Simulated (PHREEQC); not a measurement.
1 kg of water holding 0.0046 mol KCl, 0.52 mol MgCl2, 0.0045 mol NaCl and 0.12 mol H3BO3 is evaporated at 25 °C; the solids stay in contact with the brine. CO2 from the air is kept out. Solids allowed: Bischofite, Brucite, Carnallite, Halite, Sylvite, Borax, Boric_acid,s, KB5O8:4H2O, K2B4O7:4H2O, NaBO2:4H2O, NaB5O8:5H2O, Teepleite, MgCl2_4H2O. Others were left out.

The series has 15 steps of water left (kg), from 1 to 0.02149.

Computed with PHREEQC (Pitzer model, pitzer.dat).

### Question
Which solids form, in which order, and at which step of the series does each first stand?

### Answer
Boric_acid,s from water left = 0.2533 kg (pH 2.93); Carnallite from water left = 0.09487 kg (pH 1.34); Bischofite from water left = 0.059 kg (pH 1.13); Halite from water left = 0.059 kg (pH 1.13).

Species that the database lacks are ignored.
